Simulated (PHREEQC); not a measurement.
Part of a PHREEQC output (ion-association model, wateq4f.dat) (species under 1e-09 mol/kgw left out):

```
Initial solution 1.

-----------------------------Solution composition------------------------------

	Elements           Molality       Moles

	Cu(2)             4.700e-04   4.700e-04
	S(6)              2.470e-03   2.470e-03

----------------------------Description of solution----------------------------

                                       pH  =   2.486      Charge balance
                                       pe  =   4.000
                        Activity of water  =   1.000
                 Ionic strength (mol/kgw)  =   6.619e-03
                       Mass of water (kg)  =   1.000e+00
                 Total alkalinity (eq/kg)  =  -4.000e-03
                       Temperature (°C)  =  25.00
                  Electrical balance (eq)  =   3.201e-14
 Percent error, 100*(Cat-|An|)/(Cat+|An|)  =   0.00
                               Iterations  =   9
                                  Total H  = 1.110164e+02
                                  Total O  = 5.551610e+01

----------------------------Distribution of species----------------------------

                                               Log       Log       Log    mole V
   Species          Molality    Activity  Molality  Activity     Gamma  cm³/mol

   H+              3.527e-03   3.265e-03    -2.453    -2.486    -0.033      0.00
   H2O             5.551e+01   9.999e-01     1.744    -0.000     0.000     18.07
Cu(2)         4.700e-04
   Cu+2            3.914e-04   2.816e-04    -3.407    -3.550    -0.143     (0)
   CuSO4           7.856e-05   7.868e-05    -4.105    -4.104     0.001     (0)
S(6)          2.470e-03
   SO4-2           1.918e-03   1.368e-03    -2.717    -2.864    -0.147     (0)
   HSO4-           4.731e-04   4.345e-04    -3.325    -3.362    -0.037     (0)
   CuSO4           7.856e-05   7.868e-05    -4.105    -4.104     0.001     (0)

------------------------------Saturation indices-------------------------------

  Phase               SI** log IAP   log K(298 K,   1 atm)

  Antlerite       -11.86     -3.57    8.29  Cu3(OH)4SO4
  Brochantite     -17.49     -2.15   15.34  Cu4(OH)6SO4
  Chalcanthite     -3.77     -6.41   -2.64  CuSO4:5H2O
  Cu(OH)2          -7.22      1.42    8.64  Cu(OH)2
  CuOCuSO4        -16.52     -4.99   11.53  CuO:CuSO4
  CuSO4            -9.42     -6.41    3.01  CuSO4
  H2(g)           -12.97    -16.12   -3.15  H2
  H2O(g)           -1.51     -0.00    1.51  H2O
  Langite         -18.94     -2.15   16.79  Cu4(OH)6SO4:H2O
  O2(g)           -57.24    -60.14   -2.89  O2
  Tenorite         -6.20      1.42    7.62  CuO

**For a gas, SI = log10(fugacity). Fugacity = pressure * phi / 1 atm.
  For ideal gases, phi = 1.
```

### Question
What share of the Cu does its main species hold, and what mean charge does dissolved Cu carry?

### Answer
Cu+2 holds 83 % of the Cu; over all its species the charge per Cu is 1.67.

Precipitation was switched off in this run. Species that the database lacks are ignored. Rows of some solids may be left out of the saturation table. The pe isn't typed and stays at its default of 4, so the indices of metals, sulfur and redox gases mean little.
